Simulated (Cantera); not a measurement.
**Premixed flame**

A freely propagating, adiabatic, planar premixed flame of CH₄ : O₂ : N₂ = 0.79 : 2 : 7.52 (molar parts), unburnt at 375 K and 2.30 bar; mixture-averaged transport, grid criteria slope 0.08 and curve 0.16, no radiation.

Cantera simulation using GRI-Mech 3.0 (53 species, 325 reactions); the numbers are that mechanism's predictions, not measurements. Burning velocities carry a grid error of a few per cent, more on coarse grids.

```tsv
z (mm)	T (K)	u (m/s)	x CH₄	x O₂	x CH₂CO	x CO	x CH₃	x H₂O₂
-0.831	375	0.285	0.0766	0.194	<1e-8	3.80e-6	<1e-8	3.40e-8
-0.554	379	0.287	0.0763	0.194	1.78e-8	5.25e-5	1.19e-8	4.68e-7
-0.416	393	0.298	0.0754	0.193	1.43e-7	0.000262	5.58e-8	2.29e-6
-0.277	483	0.368	0.0701	0.186	2.04e-6	0.00182	6.54e-7	1.39e-5
-0.139	902	0.693	0.0469	0.151	2.51e-5	0.0107	6.50e-5	4.59e-5
-0.0693	1285	0.992	0.0249	0.114	6.68e-5	0.0203	0.000535	2.98e-5
0	1653	1.28	0.00479	0.0733	6.79e-5	0.0274	0.000710	1.77e-6
0.0693	1805	1.39	0.000171	0.0536	5.64e-6	0.0201	4.20e-5	7.14e-7
0.139	1868	1.43	3.69e-6	0.0480	1.57e-7	0.0125	1.05e-6	5.69e-7
0.277	1938	1.48	<1e-8	0.0443	<1e-8	0.00639	<1e-8	3.92e-7
0.554	1994	1.52	<1e-8	0.0422	<1e-8	0.00302	<1e-8	2.39e-7
1.11	2026	1.54	<1e-8	0.0413	<1e-8	0.00125	<1e-8	1.42e-7
2.22	2037	1.55	<1e-8	0.0410	<1e-8	0.000579	<1e-8	1.05e-7
```
x: mole fraction of selected species; z is measured from the peak of heat release.

```
Quantity                      Value
------------------------  ---------
laminar burning velocity  28.4 cm/s
thermal thickness          0.277 mm
peak x(CH₂CO)               8.62e-5
peak x(CO)                   0.0274
peak x(CH₃)                0.000924
peak x(H₂O₂)                4.71e-5
```
